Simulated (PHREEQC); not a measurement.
Part of a PHREEQC output (ion-association model, wateq4f.dat) (species under 1e-09 mol/kgw left out):

```
Initial solution 1.

-----------------------------Solution composition------------------------------

	Elements           Molality       Moles

	Ca                4.217e-03   4.217e-03
	Cl                4.203e-02   4.203e-02
	Fe(3)             2.507e-04   2.507e-04
	K                 3.325e-03   3.325e-03
	Mg                1.259e-02   1.259e-02
	Na                6.829e-02   6.829e-02
	S(6)              3.623e-02   3.623e-02

----------------------------Description of solution----------------------------

                                       pH  =   3.610
                                       pe  =  10.900
                        Activity of water  =   0.997
                 Ionic strength (mol/kgw)  =   1.282e-01
                       Mass of water (kg)  =   1.000e+00
                 Total alkalinity (eq/kg)  =  -9.320e-04
                       Temperature (°C)  =  25.00
                  Electrical balance (eq)  =  -8.075e-03
 Percent error, 100*(Cat-|An|)/(Cat+|An|)  =  -4.36
                               Iterations  =   9
                                  Total H  = 1.110132e+02
                                  Total O  = 5.565127e+01

----------------------------Distribution of species----------------------------

                                               Log       Log       Log    mole V
   Species          Molality    Activity  Molality  Activity     Gamma  cm³/mol

   H+              3.011e-04   2.455e-04    -3.521    -3.610    -0.089      0.00
   H2O             5.551e+01   9.973e-01     1.744    -0.001     0.000     18.07
Ca            4.217e-03
   Ca+2            2.600e-03   9.467e-04    -2.585    -3.024    -0.439     (0)
   CaSO4           1.613e-03   1.662e-03    -2.792    -2.779     0.013     (0)
   CaHSO4+         3.113e-06   2.390e-06    -5.507    -5.622    -0.115     (0)
Cl            4.203e-02
   Cl-             4.202e-02   3.134e-02    -1.376    -1.504    -0.127     (0)
   FeCl+2          2.417e-06   8.381e-07    -5.617    -6.077    -0.460     (0)
   FeCl2+          1.528e-07   1.173e-07    -6.816    -6.931    -0.115     (0)
Fe(3)         2.507e-04
   FeSO4+          1.113e-04   8.543e-05    -3.953    -4.068    -0.115     (0)
   FeOH+2          6.699e-05   2.323e-05    -4.174    -4.634    -0.460     (0)
   Fe(OH)2+        4.042e-05   3.126e-05    -4.393    -4.505    -0.112     (0)
   Fe(SO4)2-       2.142e-05   1.644e-05    -4.669    -4.784    -0.115     (0)
   Fe+3            5.567e-06   8.856e-07    -5.254    -6.053    -0.798     (0)
   FeCl+2          2.417e-06   8.381e-07    -5.617    -6.077    -0.460     (0)
   Fe2(OH)2+4      9.993e-07   1.453e-08    -6.000    -7.838    -1.838     (0)
   FeHSO4+2        1.617e-07   5.616e-08    -6.791    -7.251    -0.459     (0)
   FeCl2+          1.528e-07   1.173e-07    -6.816    -6.931    -0.115     (0)
   Fe3(OH)4+5      7.051e-08   9.486e-11    -7.152   -10.023    -2.871     (0)
   Fe(OH)3         1.588e-08   1.636e-08    -7.799    -7.786     0.013     (0)
K             3.325e-03
   K+              3.138e-03   2.340e-03    -2.503    -2.631    -0.127     (0)
   KSO4-           1.870e-04   1.446e-04    -3.728    -3.840    -0.112     (0)
Mg            1.259e-02
   Mg+2            7.131e-03   2.724e-03    -2.147    -2.565    -0.418     (0)
   MgSO4           5.455e-03   5.619e-03    -2.263    -2.250     0.013     (0)
Na            6.829e-02
   Na+             6.543e-02   5.026e-02    -1.184    -1.299    -0.115     (0)
   NaSO4-          2.866e-03   2.216e-03    -2.543    -2.654    -0.112     (0)
S(6)          3.623e-02
   SO4-2           2.567e-02   8.798e-03    -1.591    -2.056    -0.465     (0)
   MgSO4           5.455e-03   5.619e-03    -2.263    -2.250     0.013     (0)
   NaSO4-          2.866e-03   2.216e-03    -2.543    -2.654    -0.112     (0)
   CaSO4           1.613e-03   1.662e-03    -2.792    -2.779     0.013     (0)
   HSO4-           2.764e-04   2.100e-04    -3.558    -3.678    -0.119     (0)
   KSO4-           1.870e-04   1.446e-04    -3.728    -3.840    -0.112     (0)
   FeSO4+          1.113e-04   8.543e-05    -3.953    -4.068    -0.115     (0)
   Fe(SO4)2-       2.142e-05   1.644e-05    -4.669    -4.784    -0.115     (0)
   CaHSO4+         3.113e-06   2.390e-06    -5.507    -5.622    -0.115     (0)
   FeHSO4+2        1.617e-07   5.616e-08    -6.791    -7.251    -0.459     (0)

------------------------------Saturation indices-------------------------------

  Phase               SI** log IAP   log K(298 K,   1 atm)

  Brucite         -12.19      4.65   16.84  Mg(OH)2
  Epsomite         -2.49     -4.63   -2.14  MgSO4:7H2O
  Fe(OH)2.7Cl.3     6.28      3.24   -3.04  Fe(OH)2.7Cl0.3
  Fe(OH)3(a)       -0.12      4.77    4.89  Fe(OH)3
  Goethite          5.77      4.77   -1.00  FeOOH
  Gypsum           -0.50     -5.08   -4.58  CaSO4:2H2O
  H2(g)           -29.02    -32.17   -3.15  H2
  H2O(g)           -1.51     -0.00    1.51  H2O
  Halite           -4.38     -2.80    1.58  NaCl
  Hematite         13.56      9.55   -4.01  Fe2O3
  Jarosite(ss)      6.43     -3.40   -9.83  (K0.77Na0.03H0.2)Fe3(SO4)2(OH)6
  Jarosite-K        5.96     -3.25   -9.21  KFe3(SO4)2(OH)6
  Jarosite-Na       3.36     -1.92   -5.28  NaFe3(SO4)2(OH)6
  JarositeH         1.16     -4.23   -5.39  (H3O)Fe3(SO4)2(OH)6
  Maghemite         3.17      9.55    6.39  Fe2O3
  Mirabilite       -3.55     -4.66   -1.11  Na2SO4:10H2O
  O2(g)           -25.15    -28.04   -2.89  O2
  Portlandite     -18.61      4.19   22.80  Ca(OH)2
  Thenardite       -4.47     -4.65   -0.18  Na2SO4

**For a gas, SI = log10(fugacity). Fugacity = pressure * phi / 1 atm.
  For ideal gases, phi = 1.
```

**Question.** What share of the Na does its main species hold, and what mean charge does dissolved Na carry?

**Answer.** Na+ holds 96 % of the Na; over all its species the charge per Na is 0.92.

This is a speciation only: nothing precipitates in the calculation. Examples of supersaturated solids here: Jarosite-K, Jarosite-Na. Others may be too. Rows of some solids may be left out of the saturation table.
